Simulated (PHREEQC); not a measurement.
Make-up at 25 °C: 0.01 mol H3PO4, 0.0058 mol HF and 1.4e-06 mol H4SiO4 per kg of water. Closed to the air; pH follows from the charge balance.

Computed with PHREEQC (ion-association model, phreeqc.dat).

Each row changes one thing in this solution. This is a speciation only: nothing precipitates in the calculation.

```tsv
case	pH	ionic strength (mol/kgw)	H2PO4- (mol/kgw)	HF (mol/kgw)	H3PO4 (mol/kgw)	F- (mol/kgw)
as made	2.24	0.00626	0.00560	0.00512	0.00440	0.000642
H3PO4 replaced by Na2HPO4 at the same molality	6.87	0.0240	0.00580	9.96e-7	9.98e-8	0.00575
H3PO4 from 0.01 to 0.001 mol/kgw	2.67	0.00223	0.000771	0.00431	0.000229	0.00143
H4SiO4 replaced by K2SiO3 at the same molality	2.24	0.00626	0.00560	0.00512	0.00440	0.000642
0.018 mol/kgw (CH3)4NF added	___	0.0192	___	0.0130	0.00116	0.00981
H4SiO4 left out	2.24	0.00626	0.00560	0.00513	0.00440	0.000643
diluted 100-fold with water	3.84	0.000146	9.79e-5	1.02e-5	2.04e-6	4.78e-5
temperature from 25 to 55 °C	2.29	0.00553	0.00510	0.00535	___	0.000428
```

Question: Some entries are withheld; supply them.

Answer: 
- 0.018 mol/kgw (CH3)4NF added, pH: 2.99
- 0.018 mol/kgw (CH3)4NF added, H2PO4- (mol/kgw): 0.00884
- temperature from 25 to 55 °C, H3PO4 (mol/kgw): 0.00490

Constants without temperature data keep their 25 °C values here. SiF6-2 is the database's only silicon fluoride.
